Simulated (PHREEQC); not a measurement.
Part of a PHREEQC output (ion-association model, wateq4f.dat) (species under 1e-09 mol/kgw left out):

```
Initial solution 1.

-----------------------------Solution composition------------------------------

	Elements           Molality       Moles

	F                 6.200e-04   6.200e-04
	N(-3)             6.200e-04   6.200e-04
	S(-2)             1.300e-05   1.300e-05

----------------------------Description of solution----------------------------

                                       pH  =   6.026      Charge balance
                                       pe  =   4.000
                        Activity of water  =   1.000
                 Ionic strength (mol/kgw)  =   6.206e-04
                       Mass of water (kg)  =   1.000e+00
                 Total alkalinity (eq/kg)  =   3.318e-17
                       Temperature (°C)  =  25.00
                  Electrical balance (eq)  =  -3.339e-17
 Percent error, 100*(Cat-|An|)/(Cat+|An|)  =  -0.00
                               Iterations  =   5
                                  Total H  = 1.110149e+02
                                  Total O  = 5.550622e+01

----------------------------Distribution of species----------------------------

                                               Log       Log       Log    mole V
   Species          Molality    Activity  Molality  Activity     Gamma  cm³/mol

   H+              9.677e-07   9.417e-07    -6.014    -6.026    -0.012      0.00
   OH-             1.094e-08   1.063e-08    -7.961    -7.973    -0.012     (0)
   H2O             5.551e+01   1.000e+00     1.744    -0.000     0.000     18.07
F             6.200e-04
   F-              6.191e-04   6.018e-04    -3.208    -3.221    -0.012     (0)
   HF              8.498e-07   8.499e-07    -6.071    -6.071     0.000     (0)
   HF2-            2.019e-09   1.962e-09    -8.695    -8.707    -0.012     (0)
N(-3)         6.200e-04
   NH4+            6.196e-04   6.023e-04    -3.208    -3.220    -0.012     (0)
   NH3             3.645e-07   3.645e-07    -6.438    -6.438     0.000     (0)
S(-2)         1.300e-05
   H2S             1.156e-05   1.156e-05    -4.937    -4.937     0.000     (0)
   HS-             1.444e-06   1.404e-06    -5.840    -5.853    -0.012     (0)

------------------------------Saturation indices-------------------------------

  Phase               SI** log IAP   log K(298 K,   1 atm)

  H2(g)           -20.05    -23.20   -3.15  H2
  H2O(g)           -1.51     -0.00    1.51  H2O
  H2S(g)           -3.94     -4.94   -1.00  H2S
  NH3(g)           -8.21     -6.44    1.77  NH3
  O2(g)           -43.08    -45.98   -2.89  O2
  Sulfur           10.28     -4.74  -15.03  S

**For a gas, SI = log10(fugacity). Fugacity = pressure * phi / 1 atm.
  For ideal gases, phi = 1.
```

Q: What share of the S does its main species hold, and what mean charge does dissolved S carry?

A: H2S holds 89 % of the S; over all its species the charge per S is -0.11.

No solid was allowed to form. The polysulfide entries of wateq4f.dat were taken out for this run. Rows of some solids may be left out of the saturation table. The pe isn't typed and stays at its default of 4, so the indices of metals, sulfur and redox gases mean little.
